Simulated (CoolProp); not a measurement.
The numbers come from the reference Helmholtz-energy equation of state, Akasaka 2012 in CoolProp.

**Question.** Give the vapour pressure (MPa), vapour density (kg/m³), enthalpy of vaporisation (kJ/kg) of saturated CF3OCH3 (HFE-143m) at 302.9 K.

**Answer.** 
```tsv
T (K)	p (MPa)	vapour density (kg/m³)	enthalpy of vaporisation (kJ/kg)
302.9	0.658	31.5	174
```
